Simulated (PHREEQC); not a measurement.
Part of a PHREEQC output (ion-association model with all activity coefficients set to 1, phreeqc.dat) (species under 1e-09 mol/kgw left out):

```
Initial solution 1.

-----------------------------Solution composition------------------------------

	Elements           Molality       Moles

	Fe(2)             1.400e-02   1.400e-02
	S(6)              1.400e-02   1.400e-02

----------------------------Description of solution----------------------------

                                       pH  =   5.951      Charge balance
                                       pe  =   4.000
    Specific Conductance (µS/cm,  25°C)  = 1436
                        Density (g/cm³)  =   1.00127
                               Volume (L)  =   1.00085
                        Activity of water  =   1.000
                 Ionic strength (mol/kgw)  =   2.645e-02
                       Mass of water (kg)  =   1.000e+00
                 Total alkalinity (eq/kg)  =   1.577e-16
                       Temperature (°C)  =  25.00
                           Pressure (atm)  = 50.00
                  Electrical balance (eq)  =   7.407e-16
 Percent error, 100*(Cat-|An|)/(Cat+|An|)  =   0.00
                               Iterations  =   5
                                  Total H  = 1.110124e+02
                                  Total O  = 5.556222e+01

----------------------------Distribution of species----------------------------

                                               Log       Log       Log    mole V
   Species          Molality    Activity  Molality  Activity     Gamma  cm³/mol

   H+              1.121e-06   1.121e-06    -5.951    -5.951    -0.000      0.00
   OH-             9.431e-09   9.431e-09    -8.025    -8.025    -0.000     -3.78
   H2O             5.551e+01   9.996e-01     1.744    -0.000     0.000     18.03
Fe(2)         1.400e-02
   FeSO4           7.387e-03   7.387e-03    -2.132    -2.132     0.000     18.97
   Fe+2            6.612e-03   6.612e-03    -2.180    -2.180    -0.000    -21.37
   FeOH+           1.852e-06   1.852e-06    -5.732    -5.732    -0.000     (0)
   FeHSO4+         5.652e-08   5.652e-08    -7.248    -7.248    -0.000     (0)
S(6)          1.400e-02
   FeSO4           7.387e-03   7.387e-03    -2.132    -2.132     0.000     18.97
   SO4-2           6.613e-03   6.613e-03    -2.180    -2.180    -0.000     14.78
   HSO4-           6.846e-07   6.846e-07    -6.165    -6.165    -0.000     40.29
   FeHSO4+         5.652e-08   5.652e-08    -7.248    -7.248    -0.000     (0)

------------------------------Saturation indices-------------------------------

  Phase               SI** log IAP   log K(298 K,  50 atm)

  H2(g)           -19.95    -23.08   -3.13  H2
  H2O(g)           -1.49     -0.00    1.49  H2O
  Melanterite      -2.05     -4.36   -2.31  FeSO4:7H2O
  O2(g)           -43.35    -46.27   -2.92  O2

**For a gas, SI = log10(fugacity). Fugacity = pressure * phi / 1 atm.
  For ideal gases, phi = 1.
```

Problem. What share of the Fe does its main species hold, and what mean charge does dissolved Fe carry?

Solution. FeSO4 holds 53 % of the Fe; over all its species the charge per Fe is 0.94.

Precipitation was switched off in this run. Complexes and solids missing from the database can't appear. Under pressure, the constants of complexes without a molar volume in the database are unreliable. Rows of some solids may be left out of the saturation table. The pe isn't typed and stays at its default of 4, so the indices of metals, sulfur and redox gases mean little. Solids without a molar volume get a wrong pressure term in the table.
